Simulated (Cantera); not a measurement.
An adiabatic, constant-pressure homogeneous reactor starts with C2H4 : O2 : N2 = 1 : 4.92 : 18.5 (molar parts), equivalence ratio 0.61, at 998 K and 1.01 bar. Integrator tolerance rtol = 1e-08.

Cantera simulation using GRI-Mech 3.0 (53 species, 325 reactions); the numbers are that mechanism's predictions, not measurements. GRI-Mech 3.0 was tuned for natural gas; its chemistry of ethylene as a main component is partial and can be far from experiment. Below about 1000 K GRI-Mech 3.0 lacks low-temperature oxidation paths.

Problem. What does this change do: initial temperature 998 to 1648 K?

Solution. 
```
quantity                                                            before                                    after
---------------------------------  ---------------------------------------  ---------------------------------------
temperature at 0.100 s                                               998 K                                   2673 K
equilibrium temperature                                             2324 K                                   2673 K
x(C2H4) at 0.100 s                   0.0410 (gas-phase equilibrium <1e-12)    <1e-12 (gas-phase equilibrium <1e-12)
x(O2) at 0.100 s                      0.201 (gas-phase equilibrium 0.0737)    0.0723 (gas-phase equilibrium 0.0723)
x(NO) at 0.100 s                    <1e-12 (gas-phase equilibrium 0.00955)    0.0173 (gas-phase equilibrium 0.0173)
x(H2O2) at 0.100 s                  <1e-12 (gas-phase equilibrium 1.00e-7)  1.83e-7 (gas-phase equilibrium 1.83e-7)
x(HCO) at 0.100 s                  <1e-12 (gas-phase equilibrium 2.09e-10)  6.47e-9 (gas-phase equilibrium 6.47e-9)
time of steepest temperature rise                              not reached                                  22.8 µs
```

Problem. What does this change do: initial temperature 998 to 1700 K?

Solution. 
```tsv
quantity	before	after
temperature at 0.100 s	998 K	2695 K
equilibrium temperature	2324 K	2695 K
x(C2H4) at 0.100 s	0.0410 (gas-phase equilibrium <1e-12)	<1e-12 (gas-phase equilibrium <1e-12)
x(O2) at 0.100 s	0.201 (gas-phase equilibrium 0.0737)	0.0722 (gas-phase equilibrium 0.0722)
x(NO) at 0.100 s	<1e-12 (gas-phase equilibrium 0.00955)	0.0179 (gas-phase equilibrium 0.0179)
x(H2O2) at 0.100 s	<1e-12 (gas-phase equilibrium 1.00e-7)	1.88e-7 (gas-phase equilibrium 1.88e-7)
x(HCO) at 0.100 s	<1e-12 (gas-phase equilibrium 2.09e-10)	7.70e-9 (gas-phase equilibrium 7.70e-9)
time of steepest temperature rise	not reached	19.3 µs
```
